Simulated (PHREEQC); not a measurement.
Part of a PHREEQC output (ion-association model, phreeqc.dat) (species under 1e-09 mol/kgw left out):

```
Initial solution 1.

-----------------------------Solution composition------------------------------

	Elements           Molality       Moles

	B                 1.570e-03   1.570e-03
	Cu(2)             2.100e-02   2.100e-02
	F                 1.880e-03   1.880e-03
	S(6)              2.100e-02   2.100e-02

----------------------------Description of solution----------------------------

                                       pH  =   3.231      Charge balance
                                       pe  =   4.000
    Specific Conductance (µS/cm,  25°C)  = 2954
                        Density (g/cm³)  =   1.00049
                               Volume (L)  =   1.00300
                        Activity of water  =   0.999
                 Ionic strength (mol/kgw)  =   5.397e-02
                       Mass of water (kg)  =   1.000e+00
                 Total alkalinity (eq/kg)  =  -1.880e-03
                       Temperature (°C)  =  25.00
                  Electrical balance (eq)  =   1.596e-16
 Percent error, 100*(Cat-|An|)/(Cat+|An|)  =   0.00
                               Iterations  =  11
                                  Total H  = 1.110188e+02
                                  Total O  = 5.559481e+01

----------------------------Distribution of species----------------------------

                                               Log       Log       Log    mole V
   Species          Molality    Activity  Molality  Activity     Gamma  cm³/mol

   H+              6.905e-04   5.874e-04    -3.161    -3.231    -0.070      0.00
   H2O             5.551e+01   9.993e-01     1.744    -0.000     0.000     18.07
B             1.570e-03
   H3BO3           1.507e-03   1.526e-03    -2.822    -2.816     0.005     39.23
   BF2(OH)2-       2.644e-05   2.160e-05    -4.578    -4.666    -0.088     (0)
   BF4-            2.303e-05   1.881e-05    -4.638    -4.726    -0.088     (0)
   BF3OH-          1.280e-05   1.046e-05    -4.893    -4.981    -0.088     (0)
   BF(OH)3-        5.588e-07   4.564e-07    -6.253    -6.341    -0.088     (0)
   H2BO3-          1.830e-09   1.495e-09    -8.737    -8.825    -0.088     (0)
Cu(2)         2.100e-02
   Cu+2            1.337e-02   6.325e-03    -1.874    -2.199    -0.325    -26.10
   CuSO4           7.524e-03   7.619e-03    -2.124    -2.118     0.005     13.09
   CuF+            1.059e-04   8.647e-05    -3.975    -4.063    -0.088     (0)
   CuOH+           1.326e-07   1.076e-07    -6.877    -6.968    -0.091     (0)
   Cu2(OH)2+2      1.138e-08   5.066e-09    -7.944    -8.295    -0.352     (0)
F             1.880e-03
   F-              9.318e-04   7.513e-04    -3.031    -3.124    -0.094     -1.13
   HF              6.537e-04   6.618e-04    -3.185    -3.179     0.005     12.50
   CuF+            1.059e-04   8.647e-05    -3.975    -4.063    -0.088     (0)
   BF2(OH)2-       2.644e-05   2.160e-05    -4.578    -4.666    -0.088     (0)
   BF4-            2.303e-05   1.881e-05    -4.638    -4.726    -0.088     (0)
   BF3OH-          1.280e-05   1.046e-05    -4.893    -4.981    -0.088     (0)
   HF2-            2.336e-06   1.908e-06    -5.632    -5.719    -0.088     22.25
   BF(OH)3-        5.588e-07   4.564e-07    -6.253    -6.341    -0.088     (0)
S(6)          2.100e-02
   SO4-2           1.306e-02   5.900e-03    -1.884    -2.229    -0.345     15.27
   CuSO4           7.524e-03   7.619e-03    -2.124    -2.118     0.005     13.09
   HSO4-           4.125e-04   3.369e-04    -3.385    -3.472    -0.088     40.46

------------------------------Saturation indices-------------------------------

  Phase               SI** log IAP   log K(298 K,   1 atm)

  H2(g)           -14.51    -17.61   -3.10  H2
  H2O(g)           -1.50     -0.00    1.50  H2O
  O2(g)           -54.26    -57.16   -2.89  O2

**For a gas, SI = log10(fugacity). Fugacity = pressure * phi / 1 atm.
  For ideal gases, phi = 1.
```

What share of the B does its main species hold, and what mean charge does dissolved B carry?

H3BO3 holds 96 % of the B; over all its species the charge per B is -0.04.

Precipitation was switched off in this run. Real BF4- forms and hydrolyses slowly; the run takes it at equilibrium. Rows of some solids may be left out of the saturation table. The pe isn't typed and stays at its default of 4, so the indices of metals, sulfur and redox gases mean little.
